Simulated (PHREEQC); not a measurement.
Na2SO4 is added in steps, without added water, to 1 kg of water holding 0.0015 mol/kgw HF, 0.00077 mol/kgw (CH3)4NF, 3e-07 mol/kgw H4SiO4 and 0.00053 mol/kgw H3PO4, at 25 °C. Oxygen alone is held at its pressure in air (log pO2 = -0.68). The system is closed to CO2. Only these solids could form: Chalcedony.

Base run: PHREEQC, ion-association model, phreeqc.dat. Each further column changes one thing. The table gives pH.

```tsv
Na2SO4 added (mol)	base	(CH3)4NF left out	(CH3)4NF from 0.00077 to 0.000693 mol/kgw	no solid may form
0	3.12	2.99	3.11	3.12
0.0001375	3.12	2.99	3.11	3.12
0.000275	3.12	3.00	3.11	3.12
0.0004125	3.13	3.00	3.11	3.13
0.00055	3.13	3.00	3.12	3.13
0.0006875	3.13	3.01	3.12	3.13
0.000825	3.13	3.01	3.12	3.13
0.0009625	3.13	3.01	3.12	3.13
0.0011	3.14	3.02	3.13	3.14
```

(CH3)4N+ isn't in the database: it is added as a free cation with an ion size of 4 Å. SiF6-2 is the database's only silicon fluoride.
